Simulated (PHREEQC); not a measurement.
3.2 g of hydrous ferric oxide (600 m²/g; 0.2 weak and 0.005 strong sites per Fe, Dzombak-Morel constants, diffuse double layer) in 1 kg of water with 0.001 mol/kgw of an inert sodium salt and 0.056 mmol/kgw CuSO4, 0.018 mmol/kgw MgCl2 and 0.017 mmol/kgw PbCl2, at 25 °C; the pH is set by adding NaOH or the inert anion's acid. O2 is buffered at 0.21 atm. No CO2 enters from the air. Nothing may precipitate in this run.

Base run: PHREEQC, ion-association model, wateq4f.dat. Each further column changes one thing. The table gives S sorbed (%).

```csv
pH,base,no electrostatic term (-no_edl),background salt from 0.001 to 0.0001 mol/kgw,oxide from 3.2 to 16 g/kgw
4,100.0,1.6,100.0,100.0
5.5,100.0,1.6,100.0,100.0
6.5,97.4,(withheld),98.0,99.5
8,5.3,(withheld),5.7,(withheld)
9.5,0.0,0.7,0.0,0.0
10.5,0.0,0.1,0.0,0.0
12,0.0,0.0,0.0,0.0
```

Question: Some entries are withheld; supply them.

Answer: 
- 6.5, no electrostatic term (-no_edl): 1.9
- 8, no electrostatic term (-no_edl): 3.0
- 8, oxide from 3.2 to 16 g/kgw: 20.7

The database's constant for dissolved Cu(OH)2 is higher than later reviews accept. In at least one series the solution becomes supersaturated in solids that the run did not let form, among them Brucite, Cu(OH)2.
